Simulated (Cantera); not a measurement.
Input: 1 mol C₆H₆, 0.17 mol CO₂, 7.9 mol H₂, equilibrated at 802 °C and 910000 Pa.

These are equilibrium values from Cantera (NASA tables, ideal gas, pure condensed phases), not measurements of a reactor. Candidate condensed phases: C, C₆H₆, C₇H₈, C₈H₁₈, H₂O; 110 gas species. The numbers say what is thermodynamically allowed, not how fast it happens.

Base state: H₂ 0.739, CH₄ 0.224, CO 0.0198, H₂O 0.0168, CO₂ 0.000484, C₂H₆ 2.22e-5 (mole fractions); condensed: C(graphite).

### Question
What changes in the equilibrium state with this change: C₆H₆ replaced by acetone?

### Answer
```csv
species,before,after
H₂,0.739,0.680
CH₄,0.224,0.190
CO,0.0198,0.0700
H₂O,0.0168,0.0547
CO₂,0.000484,0.00607
C₂H₆,2.22e-5,1.73e-5
"C(graphite), mol",3.96,0.569
```
The feed counts by its element totals alone.

### Question
What changes in the equilibrium state with this change: pressure from 910000 Pa to 6900 Pa?

### Answer
```
species             before     after
----------------  --------  --------
H₂                   0.739     0.967
CO                  0.0198    0.0301
CH₄                  0.224   0.00291
H₂O                 0.0168  0.000254
C₂H₆               2.22e-5   2.86e-9
CO₂               0.000484   8.48e-6
C(graphite), mol      3.96      5.80
```
